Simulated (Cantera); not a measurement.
# Reactions in the system F-H-Sr

Standard-state values (1 bar) from the NASA 1993 polynomials, evaluated with Cantera. Values are per mole of reaction as written; species without (g) are pure solids or liquids, kept so even where they would boil at 1 bar.

SrF2 = Sr + 2 F(g)

```tsv
T (K)	ΔH° (kJ)	ΔS° (J/K)	ΔG° (kJ)	log10 K	condensed phases
798	1374.2	287.0	1145.2	-74.96	SrF2(s), Sr(s)
898	1374.3	287.1	1116.4	-64.94	SrF2(s), Sr(s)
998	1373.3	286.1	1087.8	-56.93	SrF2(s), Sr(s)
1098	1380.4	292.9	1058.8	-50.37	SrF2(s), Sr(l)
1198	1378.8	291.5	1029.5	-44.89	SrF2(s), Sr(l)
1298	1375.8	289.2	1000.5	-40.26	SrF2(s), Sr(l)
1398	1371.3	285.8	971.7	-36.31	SrF2(s), Sr(l)
1498	1365.6	281.8	943.4	-32.89	SrF2(s), Sr(l)
1598	1359.3	277.8	915.4	-29.92	SrF2(s), Sr(l)
1698	1353.8	274.5	887.8	-27.31	SrF2(s), Sr(l)
1798	1321.1	255.8	861.2	-25.02	SrF2(l), Sr(l)
```

SrF2 + H2(g) = Sr + 2 HF(g)

```
T (K)  ΔH° (kJ)  ΔS° (J/K)  ΔG° (kJ)  log10 K  condensed phases
-----  --------  ---------  --------  -------  ----------------
798       662.9      171.5     526.0   -34.43    SrF2(s), Sr(s)
898       661.6      170.1     508.9   -29.60    SrF2(s), Sr(s)
998       659.4      167.7     492.0   -25.75    SrF2(s), Sr(s)
1098      665.3      173.4     474.9   -22.59    SrF2(s), Sr(l)
1198      662.5      171.0     457.7   -19.96    SrF2(s), Sr(l)
1298      658.4      167.7     440.8   -17.74    SrF2(s), Sr(l)
1398      652.9      163.6     424.2   -15.85    SrF2(s), Sr(l)
1498      646.1      158.9     408.1   -14.23    SrF2(s), Sr(l)
1598      638.9      154.2     392.4   -12.83    SrF2(s), Sr(l)
1698      632.5      150.3     377.2   -11.60    SrF2(s), Sr(l)
1798      598.9      131.1     363.1   -10.55    SrF2(l), Sr(l)
```
